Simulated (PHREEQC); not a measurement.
PHREEQC input (ion-association model, phreeqc.dat):

```
SOLUTION 1
  temp 25
  units mg/kgw
  pH 4.07
  pe 10.2
  Na 8.07
  K 1.81
  Ca 122
  Mg 26.2
  Cl 17.8
  S(6) 402 as SO4
  Fe(3) 0.2
  Zn 0.294
  Cu(2) 0.0591
END
```

Output:

```
Initial solution 1.

-----------------------------Solution composition------------------------------

	Elements           Molality       Moles

	Ca                3.044e-03   3.044e-03
	Cl                5.021e-04   5.021e-04
	Cu(2)             9.300e-07   9.300e-07
	Fe(3)             3.581e-06   3.581e-06
	K                 4.629e-05   4.629e-05
	Mg                1.078e-03   1.078e-03
	Na                3.510e-04   3.510e-04
	S(6)              4.185e-03   4.185e-03
	Zn                4.497e-06   4.497e-06

----------------------------Description of solution----------------------------

                                       pH  =   4.070
                                       pe  =  10.200
    Specific Conductance (µS/cm,  25°C)  = 863
                        Density (g/cm³)  =   0.99762
                               Volume (L)  =   1.00297
                        Activity of water  =   1.000
                 Ionic strength (mol/kgw)  =   1.374e-02
                       Mass of water (kg)  =   1.000e+00
                 Total alkalinity (eq/kg)  =  -1.155e-04
                       Temperature (°C)  =  25.00
                  Electrical balance (eq)  =  -1.011e-04
 Percent error, 100*(Cat-|An|)/(Cat+|An|)  =  -0.71
                               Iterations  =   4
                                  Total H  = 1.110126e+02
                                  Total O  = 5.552296e+01

----------------------------Distribution of species----------------------------

                                               Log       Log       Log    mole V
   Species          Molality    Activity  Molality  Activity     Gamma  cm³/mol

   H+              9.427e-05   8.511e-05    -4.026    -4.070    -0.044      0.00
   OH-             1.342e-10   1.189e-10    -9.872    -9.925    -0.053     -4.01
   H2O             5.551e+01   9.999e-01     1.744    -0.000     0.000     18.07
Ca            3.044e-03
   Ca+2            2.465e-03   1.561e-03    -2.608    -2.807    -0.198    -17.88
   CaSO4           5.790e-04   5.808e-04    -3.237    -3.236     0.001      7.50
   CaHSO4+         3.658e-07   3.250e-07    -6.437    -6.488    -0.051     (0)
   CaOH+           3.426e-12   3.044e-12   -11.465   -11.517    -0.051     (0)
Cl            5.021e-04
   Cl-             5.021e-04   4.452e-04    -3.299    -3.351    -0.052     18.15
   ZnCl+           2.905e-09   2.578e-09    -8.537    -8.589    -0.052    -13.88
   CuCl+           6.306e-10   5.597e-10    -9.200    -9.252    -0.052      0.72
   FeCl+2          1.589e-10   1.001e-10    -9.799    -9.999    -0.201     (0)
   ZnCl2           1.198e-12   1.202e-12   -11.922   -11.920     0.001    102.03
   ZnOHCl          3.714e-13   3.726e-13   -12.430   -12.429     0.001     (0)
   FeCl2+          2.235e-13   1.991e-13   -12.651   -12.701    -0.050     (0)
   CuCl2           1.334e-13   1.338e-13   -12.875   -12.874     0.001     31.02
   ZnCl3-          6.764e-16   6.003e-16   -15.170   -15.222    -0.052     16.96
   FeCl3           8.836e-18   8.864e-18   -17.054   -17.052     0.001     (0)
   CuCl3-          2.381e-19   2.114e-19   -18.623   -18.675    -0.052     (0)
   ZnCl4-2         2.125e-19   1.340e-19   -18.673   -18.873    -0.201    145.53
   CuCl4-2         7.483e-25   4.716e-25   -24.126   -24.326    -0.201     (0)
Cu(2)         9.300e-07
   Cu+2            7.305e-07   4.671e-07    -6.136    -6.331    -0.194    -26.36
   CuSO4           1.989e-07   1.995e-07    -6.701    -6.700     0.001     13.09
   CuCl+           6.306e-10   5.597e-10    -9.200    -9.252    -0.052      0.72
   CuOH+           6.182e-11   5.487e-11   -10.209   -10.261    -0.052     (0)
   Cu(OH)2         1.342e-12   1.347e-12   -11.872   -11.871     0.001     (0)
   CuCl2           1.334e-13   1.338e-13   -12.875   -12.874     0.001     31.02
   Cu2(OH)2+2      2.115e-15   1.317e-15   -14.675   -14.880    -0.206     (0)
   CuCl3-          2.381e-19   2.114e-19   -18.623   -18.675    -0.052     (0)
   Cu(OH)3-        1.073e-21   9.532e-22   -20.969   -21.021    -0.051     (0)
   CuCl4-2         7.483e-25   4.716e-25   -24.126   -24.326    -0.201     (0)
   Cu(OH)4-2       3.587e-30   2.234e-30   -29.445   -29.651    -0.206     (0)
Fe(3)         3.581e-06
   Fe(OH)2+        2.462e-06   2.197e-06    -5.609    -5.658    -0.049     (0)
   FeOH+2          8.962e-07   5.648e-07    -6.048    -6.248    -0.201     (0)
   FeSO4+          1.917e-07   1.708e-07    -6.717    -6.767    -0.050     (0)
   Fe+3            1.869e-08   7.447e-09    -7.728    -8.128    -0.400     (0)
   Fe(SO4)2-       8.799e-09   7.817e-09    -8.056    -8.107    -0.051     (0)
   Fe(OH)3         3.314e-09   3.325e-09    -8.480    -8.478     0.001     (0)
   FeCl+2          1.589e-10   1.001e-10    -9.799    -9.999    -0.201     (0)
   FeHSO4+2        6.250e-11   3.893e-11   -10.204   -10.410    -0.206     (0)
   Fe2(OH)2+4      5.705e-11   8.586e-12   -10.244   -11.066    -0.822     (0)
   FeCl2+          2.235e-13   1.991e-13   -12.651   -12.701    -0.050     (0)
   Fe3(OH)4+5      7.598e-14   3.941e-15   -13.119   -14.404    -1.285     (0)
   Fe(OH)4-        3.992e-14   3.562e-14   -13.399   -13.448    -0.049     (0)
   FeCl3           8.836e-18   8.864e-18   -17.054   -17.052     0.001     (0)
H(0)          4.071e-32
   H2              2.035e-32   2.042e-32   -31.691   -31.690     0.001     28.61
K             4.629e-05
   K+              4.562e-05   4.043e-05    -4.341    -4.393    -0.052      9.08
   KSO4-           6.660e-07   5.943e-07    -6.177    -6.226    -0.049     34.19
Mg            1.078e-03
   Mg+2            8.212e-04   5.246e-04    -3.086    -3.280    -0.195    -21.57
   MgSO4           2.565e-04   2.573e-04    -3.591    -3.590     0.001      5.84
   MgOH+           2.498e-11   2.238e-11   -10.602   -10.650    -0.048     (0)
Na            3.510e-04
   Na+             3.474e-04   3.092e-04    -3.459    -3.510    -0.051     -1.36
   NaSO4-          3.633e-06   3.242e-06    -5.440    -5.489    -0.049     14.48
   NaOH            3.665e-24   3.677e-24   -23.436   -23.435     0.001     (0)
O(0)          1.993e-29
   O2              9.966e-30   9.997e-30   -29.001   -29.000     0.001     30.40
S(6)          4.185e-03
   SO4-2           3.324e-03   2.092e-03    -2.478    -2.679    -0.201     14.84
   CaSO4           5.790e-04   5.808e-04    -3.237    -3.236     0.001      7.50
   MgSO4           2.565e-04   2.573e-04    -3.591    -3.590     0.001      5.84
   HSO4-           1.949e-05   1.731e-05    -4.710    -4.762    -0.051     40.36
   NaSO4-          3.633e-06   3.242e-06    -5.440    -5.489    -0.049     14.48
   ZnSO4           1.052e-06   1.055e-06    -5.978    -5.977     0.001     21.71
   KSO4-           6.660e-07   5.943e-07    -6.177    -6.226    -0.049     34.19
   CaHSO4+         3.658e-07   3.250e-07    -6.437    -6.488    -0.051     (0)
   CuSO4           1.989e-07   1.995e-07    -6.701    -6.700     0.001     13.09
   FeSO4+          1.917e-07   1.708e-07    -6.717    -6.767    -0.050     (0)
   Zn(SO4)2-2      2.880e-08   1.794e-08    -7.541    -7.746    -0.206    -12.72
   Fe(SO4)2-       8.799e-09   7.817e-09    -8.056    -8.107    -0.051     (0)
   FeHSO4+2        6.250e-11   3.893e-11   -10.204   -10.410    -0.206     (0)
Zn            4.497e-06
   Zn+2            3.414e-06   2.152e-06    -5.467    -5.667    -0.201    -25.10
   ZnSO4           1.052e-06   1.055e-06    -5.978    -5.977     0.001     21.71
   Zn(SO4)2-2      2.880e-08   1.794e-08    -7.541    -7.746    -0.206    -12.72
   ZnCl+           2.905e-09   2.578e-09    -8.537    -8.589    -0.052    -13.88
   ZnOH+           3.120e-11   2.771e-11   -10.506   -10.557    -0.051     (0)
   ZnCl2           1.198e-12   1.202e-12   -11.922   -11.920     0.001    102.03
   ZnOHCl          3.714e-13   3.726e-13   -12.430   -12.429     0.001     (0)
   Zn(OH)2         3.726e-15   3.738e-15   -14.429   -14.427     0.001     (0)
   ZnCl3-          6.764e-16   6.003e-16   -15.170   -15.222    -0.052     16.96
   ZnCl4-2         2.125e-19   1.340e-19   -18.673   -18.873    -0.201    145.53
   Zn(OH)3-        1.563e-22   1.389e-22   -21.806   -21.857    -0.051     (0)
   Zn(OH)4-2       4.151e-31   2.585e-31   -30.382   -30.588    -0.206     (0)

------------------------------Saturation indices-------------------------------

  Phase               SI** log IAP   log K(298 K,   1 atm)

  Fe(OH)3(a)       -0.81      4.08    4.89  Fe(OH)3
  Goethite          5.08      4.08   -1.00  FeOOH
  Gypsum           -0.91     -5.49   -4.58  CaSO4:2H2O
  H2(g)           -28.59    -31.69   -3.10  H2
  H2O(g)           -1.50     -0.00    1.50  H2O
  Halite           -8.43     -6.86    1.57  NaCl
  Hematite         12.17      8.16   -4.01  Fe2O3
  Jarosite-K       -0.51     -9.72   -9.21  KFe3(SO4)2(OH)6
  O2(g)           -26.11    -29.00   -2.89  O2
  Sylvite          -8.64     -7.74    0.90  KCl
  Zn(OH)2(e)       -9.03      2.47   11.50  Zn(OH)2

**For a gas, SI = log10(fugacity). Fugacity = pressure * phi / 1 atm.
  For ideal gases, phi = 1.
```

No solid was allowed to form. The solution is supersaturated, for example in Hematite (slow to form), Goethite (slow to form), so a real one may precipitate; this is no full list. Rows of some solids may be left out of the saturation table.
